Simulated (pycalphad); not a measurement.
Source of the numbers: pycalphad with the COST 507 light-alloy database (1999); pressure 1 atm. The data set is of 1999 and partly superseded. The system is extrapolated from its subsystems; higher-order compounds may be missing. Phase fractions are per mole of atoms.

Task: Give the equilibrium state of Mg-4.91Si-11.56Cu-3.52Al (at.%) at 600 K.

Result: 
```
T = 600.00 K, P = 101325 Pa, N = 1 mol of atoms
G = -29447 J/mol, H = 638 J/mol, S = 50.14 J/(mol K)  (SER reference)
chemical potentials (J/mol): Mg -22660, Si -73604, Cu -50366, Al -53434
phase             fraction      x(Mg)      x(Si)      x(Cu)      x(Al)
HCP_A3              0.5734     0.9997    1.5e-08   5.51e-05   0.000227
LAVES_C15           0.1731     0.3342   0.000295     0.4629     0.2026
MG2SI               0.1471     0.6667     0.3333       none       none
CUMG2               0.1064     0.6667       none     0.3333       none
```

Task: Give the equilibrium state of Mg-4.91Si-11.56Cu-3.52Al (at.%) at 750 K.

Result: hcp, fraction 0.470, with <0.01 Si, 0.04 Cu, 0.08 Al at.%; liquid, fraction 0.226, with 1.3 Si, 16.5 Cu, 1.1 Al at.%; LAVES_C15, fraction 0.167, with 0.18 Si, 46.8 Cu, 19.3 Al at.%; MG2SI, fraction 0.138, with 33.3 Si, no Cu, no Al at.%.

Database names, with the compositions (at.%) that they take in these runs: MG2SI: Mg 67 Si 33; LAVES_C15: Cu 44-47 Mg 33 Al 19-22; CUMG2: Mg 67 Cu 33. HCP_A3 is hcp. An entry "none" or "no" means that the model of the phase leaves that element out.
